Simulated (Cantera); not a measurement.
A closed system holds: 1 mol Cu₂O, 1.5 mol C, 0.27 mol N₂, 0.91 mol CO, at 2348 K and 2.00 bar.

Equilibrium computed with Cantera from the NASA thermochemical tables; the gas is ideal and each condensed phase is pure. Candidate condensed phases: C, Cu, CuO, Cu₂O; 27 gas species. Rates play no part.

Base state: CO 0.847, N₂ 0.120, Cu 0.0333, Cu₂ 0.000369 (mole fractions); condensed: C(graphite) + Cu(l).

### Question
What changes in the equilibrium state with this change: temperature from 2348 K to 1073 K?

### Answer
| species | before | after |
|---|---|---|
| CO | 0.847 | 0.715 |
| CO₂ | 9.06e-6 | 0.144 |
| N₂ | 0.120 | 0.142 |
| Cu | 0.0333 | <1e-9 |
| Cu₂ | 0.000369 | <1e-9 |
| C(graphite), mol | 0.500 | 0.774 |
| Cu(l), mol | 1.92 | 0 |
| Cu(s), mol | 0 | 2.00 |

### Question
What changes in the equilibrium state with this change: temperature from 2348 K to 1048 K?

### Answer
```
species             before  after
----------------  --------  -----
CO                   0.847  0.659
CO₂                9.06e-6  0.193
N₂                   0.120  0.148
Cu                  0.0333  <1e-9
Cu₂               0.000369  <1e-9
C(graphite), mol     0.500  0.853
Cu(l), mol            1.92      0
Cu(s), mol               0   2.00
```
